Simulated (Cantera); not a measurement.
Cantera run:

```python
import numpy as np
import cantera as ct

gas_names = [...]  # 105 gases of nasa_gas.yaml made of C, H, N, Si
cond_names = """
    C(gr) C6H6(L) C7H8(L) C8H18(L),n-octa Si(cr) Si(L) SiC(b) Si3N4(a)
""".split()


# ... load() reads the species with a 1 bar reference pressure and builds the phases ...
atoms = {
    'Si3N4': {'Si': 3, 'N': 4},
    'C': {'C': 1},
    'H2': {'H': 2},
}
top_T = {'C(gr)': 4500, 'SiC(b)': 3050, 'Si3N4(a)': 2400}  # K; cautious upper limits of use, not melting points


# ... equilibrate(T, P, feed) seeds the gas with the atoms and calls Mixture.equilibrate('TP', solver="vcs", rtol=1e-11, max_steps=5000) ...
results = []
P = 13332.2  # Pa
for T in [2575, 2600, 2625, 2650, 2675, 2700, 2725, 2750, 2775, 2800, 2825, 2850, 2875]:
    for m in [0.28, 0.43, 0.67, 1, 1.6, 2.5, 3.9, 6]:
        feed = {'Si3N4': 1, 'C': 0.96, 'H2': m}  # mol
        mix = equilibrate(T, P, feed)
        results.append((T, P, feed, dict(zip(mix.species_names, mix.species_moles))))

for T, P, feed, n in results:
    print(f"{T:7g} {feed['H2']:10.4g}  " + (" + ".join(c for c in cond_names if n.get(c, 0) > 1e-12) or "gas only"))
```

It prints:

```
   2575       0.28  Si(L) + SiC(b)
   2575       0.43  Si(L) + SiC(b)
   2575       0.67  Si(L) + SiC(b)
   2575          1  Si(L) + SiC(b)
   2575        1.6  Si(L) + SiC(b)
   2575        2.5  Si(L) + SiC(b)
   2575        3.9  Si(L) + SiC(b)
   2575          6  Si(L) + SiC(b)
   2600       0.28  Si(L) + SiC(b)
   2600       0.43  Si(L) + SiC(b)
   2600       0.67  Si(L) + SiC(b)
   2600          1  Si(L) + SiC(b)
   2600        1.6  Si(L) + SiC(b)
   2600        2.5  Si(L) + SiC(b)
   2600        3.9  Si(L) + SiC(b)
   2600          6  Si(L) + SiC(b)
   2625       0.28  Si(L) + SiC(b)
   2625       0.43  Si(L) + SiC(b)
   2625       0.67  Si(L) + SiC(b)
   2625          1  Si(L) + SiC(b)
   2625        1.6  Si(L) + SiC(b)
   2625        2.5  Si(L) + SiC(b)
   2625        3.9  Si(L) + SiC(b)
   2625          6  Si(L) + SiC(b)
   2650       0.28  Si(L) + SiC(b)
   2650       0.43  Si(L) + SiC(b)
   2650       0.67  Si(L) + SiC(b)
   2650          1  Si(L) + SiC(b)
   2650        1.6  Si(L) + SiC(b)
   2650        2.5  Si(L) + SiC(b)
   2650        3.9  Si(L) + SiC(b)
   2650          6  Si(L) + SiC(b)
   2675       0.28  Si(L) + SiC(b)
   2675       0.43  Si(L) + SiC(b)
   2675       0.67  Si(L) + SiC(b)
   2675          1  Si(L) + SiC(b)
   2675        1.6  Si(L) + SiC(b)
   2675        2.5  Si(L) + SiC(b)
   2675        3.9  Si(L) + SiC(b)
   2675          6  Si(L) + SiC(b)
   2700       0.28  Si(L) + SiC(b)
   2700       0.43  Si(L) + SiC(b)
   2700       0.67  Si(L) + SiC(b)
   2700          1  Si(L) + SiC(b)
   2700        1.6  Si(L) + SiC(b)
   2700        2.5  Si(L) + SiC(b)
   2700        3.9  Si(L) + SiC(b)
   2700          6  Si(L) + SiC(b)
   2725       0.28  Si(L) + SiC(b)
   2725       0.43  Si(L) + SiC(b)
   2725       0.67  Si(L) + SiC(b)
   2725          1  Si(L) + SiC(b)
   2725        1.6  Si(L) + SiC(b)
   2725        2.5  Si(L) + SiC(b)
   2725        3.9  Si(L) + SiC(b)
   2725          6  SiC(b)
   2750       0.28  Si(L) + SiC(b)
   2750       0.43  Si(L) + SiC(b)
   2750       0.67  Si(L) + SiC(b)
   2750          1  Si(L) + SiC(b)
   2750        1.6  Si(L) + SiC(b)
   2750        2.5  Si(L) + SiC(b)
   2750        3.9  SiC(b)
   2750          6  gas only
   2775       0.28  Si(L) + SiC(b)
   2775       0.43  Si(L) + SiC(b)
   2775       0.67  Si(L) + SiC(b)
   2775          1  Si(L) + SiC(b)
   2775        1.6  Si(L) + SiC(b)
   2775        2.5  SiC(b)
   2775        3.9  gas only
   2775          6  gas only
   2800       0.28  Si(L) + SiC(b)
   2800       0.43  Si(L) + SiC(b)
   2800       0.67  Si(L) + SiC(b)
   2800          1  Si(L) + SiC(b)
   2800        1.6  gas only
   2800        2.5  gas only
   2800        3.9  gas only
   2800          6  gas only
   2825       0.28  Si(L) + SiC(b)
   2825       0.43  Si(L) + SiC(b)
   2825       0.67  Si(L)
   2825          1  gas only
   2825        1.6  gas only
   2825        2.5  gas only
   2825        3.9  gas only
   2825          6  gas only
   2850       0.28  gas only
   2850       0.43  gas only
   2850       0.67  gas only
   2850          1  gas only
   2850        1.6  gas only
   2850        2.5  gas only
   2850        3.9  gas only
   2850          6  gas only
   2875       0.28  gas only
   2875       0.43  gas only
   2875       0.67  gas only
   2875          1  gas only
   2875        1.6  gas only
   2875        2.5  gas only
   2875        3.9  gas only
   2875          6  gas only
```

Equilibrium computed with Cantera from the NASA thermochemical tables; the gas is ideal and each condensed phase is pure. Mutual solubility and eutectic melting of coexisting phases are not modelled.
